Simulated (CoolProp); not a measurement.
The fluid at 298.15 K and 0.674 MPa flows at 14 m/s in a round tube of 4.6 mm bore and 1.5 µm roughness, fully developed (64/Re and Nu = 3.66 if laminar; Colebrook and Gnielinski if turbulent). The same conditions are run with several fluids, on thermodynamics alone (safety and materials aside).

Values from CoolProp's reference Helmholtz-energy equation of state of each fluid (ammonia: Gao 2020; R407C: Lemmon 2003; CF4 (R14): Platzer 1990; C2F6 (R116): Lemmon 2006; CHF3 (R23): Penoncello 2003). The equations of Platzer and Polt are older, rougher fits. Blends and air are pseudo-pure fits.

### Question
Rank ammonia, R407C, CF4 (R14), C2F6 (R116), CHF3 (R23) by Reynolds number, highest first.

### Answer
C2F6 (R116) (184000), R407C (138000), CF4 (R14) (90100), CHF3 (R23) (86600), ammonia (32500)

```
fluid        Darcy friction factor  pressure drop (Pa/m)  heat-transfer coefficient (W/(m² K))  mass flow (kg/h)
-----------  ---------------------  --------------------  ------------------------------------  ----------------
ammonia                     0.0240                  2550                                   539              4.19
R407C                       0.0187                 10600                                   891              22.2
CF4 (R14)                   0.0199                 10400                                   668              20.6
C2F6 (R116)                 0.0180                 15600                                  1140              33.9
CHF3 (R23)                  0.0200                  8580                                   596              16.8
```

Transport values come from each fluid's own correlations; those of CF4 (R14), C2F6 (R116) are estimates that may be off by 10 % or more.
